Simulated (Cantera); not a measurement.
Cantera with NASA thermochemical tables; ideal gases at 1 bar, condensed phases pure. Values are per mole of reaction as written; species without (g) are pure solids or liquids, kept so even where they would boil at 1 bar. FeS: taken at fixed stoichiometry.

2 FeS2 + C = CS2(g) + 2 FeS

```json
[
 {"T (K)": "300", "ΔH° (kJ)": "256.4", "ΔS° (J/K)": "246.3", "ΔG° (kJ)": "182.6", "log10 K": "-31.79"},
 {"T (K)": "648", "ΔH° (kJ)": "(withheld)", "ΔS° (J/K)": "(withheld)", "ΔG° (kJ)": "(withheld)", "log10 K": "(withheld)"},
 {"T (K)": "698", "ΔH° (kJ)": "273.5", "ΔS° (J/K)": "284.6", "ΔG° (kJ)": "74.8", "log10 K": "-5.60"},
 {"T (K)": "748", "ΔH° (kJ)": "(withheld)", "ΔS° (J/K)": "(withheld)", "ΔG° (kJ)": "(withheld)", "log10 K": "(withheld)"},
 {"T (K)": "798", "ΔH° (kJ)": "273.6", "ΔS° (J/K)": "284.9", "ΔG° (kJ)": "46.3", "log10 K": "-3.03"},
 {"T (K)": "848", "ΔH° (kJ)": "(withheld)", "ΔS° (J/K)": "(withheld)", "ΔG° (kJ)": "(withheld)", "log10 K": "(withheld)"},
 {"T (K)": "898", "ΔH° (kJ)": "273.2", "ΔS° (J/K)": "284.4", "ΔG° (kJ)": "17.8", "log10 K": "-1.04"},
 {"T (K)": "948", "ΔH° (kJ)": "272.8", "ΔS° (J/K)": "284.0", "ΔG° (kJ)": "3.6", "log10 K": "-0.20"}
]
```

Q: What belongs in the gaps?

A: 
- 648, ΔH° (kJ): 273.1
- 648, ΔS° (J/K): 284.1
- 648, ΔG° (kJ): 89.0
- 648, log10 K: -7.17
- 748, ΔH° (kJ): 273.6
- 748, ΔS° (J/K): 284.9
- 748, ΔG° (kJ): 60.5
- 748, log10 K: -4.23
- 848, ΔH° (kJ): 273.5
- 848, ΔS° (J/K): 284.7
- 848, ΔG° (kJ): 32.0
- 848, log10 K: -1.97
